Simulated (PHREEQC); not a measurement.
Part of a PHREEQC output (ion-association model, phreeqc.dat) (species under 1e-09 mol/kgw left out):

```
Initial solution 1.

-----------------------------Solution composition------------------------------

	Elements           Molality       Moles

	N(-3)             1.300e-01   1.300e-01
	P                 6.900e-03   6.900e-03
	S(-2)             1.300e-01   1.300e-01

----------------------------Description of solution----------------------------

                                       pH  =   7.751      Charge balance
                                       pe  =   4.000
    Specific Conductance (µS/cm,  20°C)  = 12726
                        Density (g/cm³)  =   1.00015
                               Volume (L)  =   1.00716
                        Activity of water  =   0.995
                 Ionic strength (mol/kgw)  =   1.341e-01
                       Mass of water (kg)  =   1.000e+00
                 Total alkalinity (eq/kg)  =   1.231e-01
                       Temperature (°C)  =  20.00
                  Electrical balance (eq)  =  -3.096e-13
 Percent error, 100*(Cat-|An|)/(Cat+|An|)  =  -0.00
                               Iterations  =   5
                                  Total H  = 1.116831e+02
                                  Total O  = 5.553382e+01

----------------------------Distribution of species----------------------------

                                               Log       Log       Log    mole V
   Species          Molality    Activity  Molality  Activity     Gamma  cm³/mol

   OH-             5.181e-07   3.837e-07    -6.286    -6.416    -0.130     -3.88
   H+              2.180e-08   1.776e-08    -7.662    -7.751    -0.089      0.00
   H2O             5.551e+01   9.955e-01     1.744    -0.002     0.000     18.05
N(-3)         1.300e-01
   NH4+            1.280e-01   9.220e-02    -0.893    -1.035    -0.142     18.03
   NH3             2.003e-03   2.065e-03    -2.698    -2.685     0.013     24.19
P             6.900e-03
   HPO4-2          6.099e-03   2.100e-03    -2.215    -2.678    -0.463      8.06
   H2PO4-          8.006e-04   6.181e-04    -3.097    -3.209    -0.112     33.76
   PO4-3           6.441e-07   4.816e-08    -6.191    -7.317    -1.126    -20.22
   H3PO4           1.475e-09   1.521e-09    -8.831    -8.818     0.013     47.12
S(-2)         1.300e-01
   HS-             1.150e-01   8.516e-02    -0.939    -1.070    -0.130     20.65
   H2S             1.500e-02   1.547e-02    -1.824    -1.810     0.013     37.14
   S-2             1.187e-06   4.088e-07    -5.925    -6.388    -0.463     (0)

------------------------------Saturation indices-------------------------------

  Phase               SI** log IAP   log K(293 K,   1 atm)

  H2(g)           -23.54    -26.63   -3.09  H2
  H2O(g)           -1.64     -0.00    1.63  H2O
  H2S(g)           -0.82     -8.82   -8.00  H2S
  NH3(g)           -4.59     -2.68    1.90  NH3
  O2(g)           -37.91    -40.77   -2.85  O2
  Sulfur           16.69     21.69    5.00  S

**For a gas, SI = log10(fugacity). Fugacity = pressure * phi / 1 atm.
  For ideal gases, phi = 1.
```

### Question
What share of the P does its main species hold, and what mean charge does dissolved P carry?

### Answer
HPO4-2 holds 88 % of the P; over all its species the charge per P is -1.88.

This is a speciation only: nothing precipitates in the calculation. Species that the database lacks are ignored. Rows of some solids may be left out of the saturation table. The pe isn't typed and stays at its default of 4, so the indices of metals, sulfur and redox gases mean little.
